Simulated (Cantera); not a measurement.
A Cantera script and its output.

```python
import numpy as np
import cantera as ct

gas = ct.Solution("gri30.yaml")
gas.TPX = 475, 82000, {'C2H4': 1, 'O2': 2.73, 'N2': 23.7}
inlet = ct.Reservoir(gas, clone=True)
gas.equilibrate("HP")  # start burning
reactor = ct.IdealGasConstPressureReactor(gas, energy="on", clone=False)
exhaust = ct.Reservoir(gas, clone=True)
tau = [0.093, 0.033, 0.012, 0.0042, 0.0015, 0.00054, 0.00019, 6.9e-05, 2.5e-05, 8.8e-06][0]
for a, b in ((inlet, reactor), (reactor, exhaust)):
    ct.MassFlowController(a, b, mdot=lambda t: reactor.mass / tau)
net = ct.ReactorNet([reactor])
show = ['C2H4', 'O2', 'H2', 'NO', 'HO2', 'CH3', 'CH2O']

rows = []
print(f"{'tau/s':>10s}{'T/K':>9s}" + "".join(f"{s:>11s}" for s in show))
for tau in [0.093, 0.033, 0.012, 0.0042, 0.0015, 0.00054, 0.00019, 6.9e-05, 2.5e-05, 8.8e-06]:
    net.initial_time = 0.0
    net.advance(30 * tau)
    before = gas.X
    net.advance(40 * tau)
    drift = np.max(np.abs(gas.X - before) / (gas.X + 1e-9))
    rows.append([gas.T, *gas[show].X, drift])
    print(f"{tau:10.3e}{gas.T:9.1f}" + "".join(f"{x:11.3e}" for x in gas[show].X))
```

Result:

```
     tau/s      T/K       C2H4         O2         H2         NO        HO2        CH3       CH2O
 9.300e-02   1671.8  6.805e-06  7.502e-04  5.340e-03  9.559e-05  2.170e-07  1.169e-06  7.207e-07
 3.300e-02   1655.5  1.269e-05  1.406e-03  5.661e-03  9.748e-05  4.126e-07  1.824e-06  1.193e-06
 1.200e-02   1632.2  2.444e-05  2.390e-03  6.098e-03  8.816e-05  7.255e-07  3.176e-06  2.034e-06
 4.200e-03   1598.9  5.207e-05  3.897e-03  6.621e-03  6.834e-05  1.267e-06  6.403e-06  3.888e-06
 1.500e-03   1553.6  1.247e-04  6.322e-03  7.102e-03  4.410e-05  2.357e-06  1.468e-05  8.695e-06
 5.400e-04   1468.6  4.446e-04  1.253e-02  7.756e-03  1.717e-05  7.218e-06  4.782e-05  3.033e-05
 1.900e-04    475.0  3.646e-02  9.953e-02 -6.093e-17 -8.329e-21 -2.136e-18 -4.224e-22 -7.143e-18
 6.900e-05    475.0  3.646e-02  9.953e-02 -1.174e-19 -1.605e-23 -4.117e-21 -8.028e-25 -1.377e-20
 2.500e-05    475.0  3.646e-02  9.953e-02 -7.419e-21 -1.014e-24 -2.601e-22 -5.061e-26 -8.697e-22
 8.800e-06    475.0  3.646e-02  9.953e-02 -4.686e-22 -6.406e-26 -1.643e-23 -3.195e-27 -5.494e-23
```

Computed with Cantera and GRI-Mech 3.0 (53 species, 325 reactions). GRI-Mech 3.0 was tuned for natural gas; its chemistry of ethylene as a main component is partial and can be far from experiment.
